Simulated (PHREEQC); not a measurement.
Part of a PHREEQC output (ion-association model, wateq4f.dat) (species under 1e-09 mol/kgw left out):

```
Initial solution 1.

-----------------------------Solution composition------------------------------

	Elements           Molality       Moles

	C(4)              3.200e-03   3.200e-03  Equilibrium with CO2(g)
	Cu(2)             1.800e-01   1.800e-01
	N(5)              1.900e-03   1.900e-03
	Na                3.200e-04   3.200e-04
	S(6)              1.802e-01   1.802e-01

----------------------------Description of solution----------------------------

                                       pH  =   3.326      Charge balance
                                       pe  =   4.000
                        Activity of water  =   0.995
                 Ionic strength (mol/kgw)  =   3.483e-01
                       Mass of water (kg)  =   1.000e+00
                 Total alkalinity (eq/kg)  =  -1.900e-03
                       Total CO2 (mol/kg)  =   3.200e-03
                       Temperature (°C)  =  25.00
                  Electrical balance (eq)  =  -1.529e-10
 Percent error, 100*(Cat-|An|)/(Cat+|An|)  =  -0.00
                               Iterations  =  11
                                  Total H  = 1.110145e+02
                                  Total O  = 5.623902e+01

----------------------------Distribution of species----------------------------

                                               Log       Log       Log    mole V
   Species          Molality    Activity  Molality  Activity     Gamma  cm³/mol

   H+              6.070e-04   4.715e-04    -3.217    -3.326    -0.110      0.00
   H2O             5.551e+01   9.954e-01     1.744    -0.002     0.000     18.07
C(4)          3.200e-03
   CO2             3.142e-03   3.405e-03    -2.503    -2.468     0.035     (0)
   CuHCO3+         5.299e-05   3.874e-05    -4.276    -4.412    -0.136     (0)
   HCO3-           4.484e-06   3.196e-06    -5.348    -5.495    -0.147     (0)
   CuCO3           3.811e-08   4.129e-08    -7.419    -7.384     0.035     (0)
Cu(2)         1.800e-01
   CuSO4           9.283e-02   1.006e-01    -1.032    -0.998     0.035     (0)
   Cu+2            8.712e-02   2.418e-02    -1.060    -1.616    -0.557     (0)
   CuHCO3+         5.299e-05   3.874e-05    -4.276    -4.412    -0.136     (0)
   CuOH+           7.543e-07   5.105e-07    -6.122    -6.292    -0.170     (0)
   Cu2(OH)2+2      3.990e-07   1.140e-07    -6.399    -6.943    -0.544     (0)
   CuCO3           3.811e-08   4.129e-08    -7.419    -7.384     0.035     (0)
   Cu(OH)2         2.078e-09   2.251e-09    -8.682    -8.648     0.035     (0)
N(5)          1.900e-03
   NO3-            1.900e-03   1.226e-03    -2.721    -2.912    -0.190     (0)
Na            3.200e-04
   Na+             2.901e-04   2.085e-04    -3.537    -3.681    -0.143     (0)
   NaSO4-          2.987e-05   2.129e-05    -4.525    -4.672    -0.147     (0)
S(6)          1.802e-01
   CuSO4           9.283e-02   1.006e-01    -1.032    -0.998     0.035     (0)
   SO4-2           8.595e-02   2.037e-02    -1.066    -1.691    -0.625     (0)
   HSO4-           1.352e-03   9.338e-04    -2.869    -3.030    -0.161     (0)
   NaSO4-          2.987e-05   2.129e-05    -4.525    -4.672    -0.147     (0)

------------------------------Saturation indices-------------------------------

  Phase               SI** log IAP   log K(298 K,   1 atm)

  Antlerite        -1.53      6.76    8.29  Cu3(OH)4SO4
  Azurite          -6.29     -2.54    3.75  Cu3(OH)2(CO3)2
  Brochantite      -3.55     11.79   15.34  Cu4(OH)6SO4
  Chalcanthite     -0.68     -3.32   -2.64  CuSO4:5H2O
  CO2(g)           -1.00     -2.47   -1.47  CO2
  Cu(OH)2          -3.61      5.03    8.64  Cu(OH)2
  Cu2(OH)3NO3      -5.41      3.83    9.24  Cu2(OH)3NO3
  CuCO3            -4.48    -14.11   -9.63  CuCO3
  CuOCuSO4         -9.80      1.73   11.53  CuO:CuSO4
  CuSO4            -6.32     -3.31    3.01  CuSO4
  H2(g)           -14.65    -17.80   -3.15  H2
  H2O(g)           -1.51     -0.00    1.51  H2O
  Langite          -5.00     11.79   16.79  Cu4(OH)6SO4:H2O
  Malachite        -3.90      1.25    5.15  Cu2(OH)2CO3
  Mirabilite       -7.96     -9.07   -1.11  Na2SO4:10H2O
  Nahcolite        -8.63     -9.18   -0.55  NaHCO3
  Natron          -18.57    -19.88   -1.31  Na2CO3:10H2O
  O2(g)           -53.89    -56.78   -2.89  O2
  Tenorite         -2.59      5.03    7.62  CuO
  Thenardite       -8.87     -9.05   -0.18  Na2SO4
  Thermonatrite   -19.99    -19.86    0.12  Na2CO3:H2O
  Trona           -28.24    -29.04   -0.80  NaHCO3:Na2CO3:2H2O

**For a gas, SI = log10(fugacity). Fugacity = pressure * phi / 1 atm.
  For ideal gases, phi = 1.
```

Task: What share of the S does its main species hold, and what mean charge does dissolved S carry?

Result: CuSO4 holds 52 % of the S; over all its species the charge per S is -0.96.

Precipitation was switched off in this run. Rows of some solids may be left out of the saturation table. The pe isn't typed and stays at its default of 4, so the indices of metals, sulfur and redox gases mean little.
